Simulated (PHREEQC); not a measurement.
**Spent oxide etchant (model solution)**

Make-up at 25 °C: 0.021 mol HF, 1e-05 mol H2SiF6, 0.028 mol HBF4 and 0.001 mol HNO3 per kg of water. Closed to the air; pH follows from the charge balance.

Model: ion-association model, wateq4f.dat, run in PHREEQC.

Problem. Give the saturation index SI = log(IAP/K) of Chalcedony (SiO2), Quartz (SiO2), before anything precipitates. Which could form?

Solution. Chalcedony -5.76; Quartz -5.33. All of them are undersaturated. (pH 1.59.)

SiF6-2 is the database's only silicon fluoride. Real BF4- forms and hydrolyses slowly; the run takes it at equilibrium.
